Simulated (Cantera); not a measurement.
Input (Python, Cantera) and output of one run.

```python
import numpy as np
import cantera as ct

gas_names = """
    NF3 F
""".split()
cond_names = """
    AL(cr) AL(L) ALN(s)
""".split()


def load(file, names, dense=False):
    # The tables refer to 1 bar. Condensed volumes are neglected.
    table = {s.name: s for s in ct.Species.list_from_file(file)}
    out = []
    for n in names:
        d = dict(table[n].input_data)
        d["thermo"] = dict(d["thermo"], **{"reference-pressure": 1e5})
        if dense:
            d["equation-of-state"] = {"model": "constant-volume", "density": "1e6 g/cm^3"}
        out.append(ct.Species.from_dict(d))
    return out


species = {s.name: s for s in load("nasa_gas.yaml", gas_names) + load("nasa_condensed.yaml", cond_names)}
# Each term lists the table entries of one substance; the one whose range holds T is used.
reactions = {
    'NF3(g) + Al = 3 F(g) + AlN':
        [(-1, ['NF3']), (-1, ['AL(cr)', 'AL(L)']), (3, ['F']), (1, ['ALN(s)'])],
}


def pick(names, T):
    return next(species[n] for n in names if species[n].thermo.min_temp <= T <= species[n].thermo.max_temp)


results = []
for label, terms in reactions.items():
    print(label)
    print("     T/K   dH/kJ  dS/(J/K)   dG/kJ   log10 K")
    for T in [1673, 1823, 1973, 2123, 2273]:
        used = [(nu, pick(names, T)) for nu, names in terms]
        dH = sum(nu * s.thermo.h(T) for nu, s in used) / 1e6
        dS = sum(nu * s.thermo.s(T) for nu, s in used) / 1e3
        dG = dH - T * dS / 1e3
        logK = -dG * 1e6 / (ct.gas_constant * T * np.log(10))
        results.append((label, T, dH, dS, dG, logK, [s.name for _, s in used]))
        print(f"{T:8g} {dH:8.1f} {dS:8.1f} {dG:8.1f} {logK:8.2f}")
```

Output:

```
NF3(g) + Al = 3 F(g) + AlN
     T/K   dH/kJ  dS/(J/K)   dG/kJ   log10 K
    1673     45.9    207.5   -301.3     9.41
    1823     45.5    207.3   -332.4     9.52
    1973     44.9    207.0   -363.5     9.62
    2123     44.3    206.7   -394.5     9.71
    2273     43.7    206.4   -425.5     9.78
```

Standard-state values (1 bar) from the NASA 1993 polynomials, evaluated with Cantera. Condensed species are held in their standard states even where they would react or evaporate.
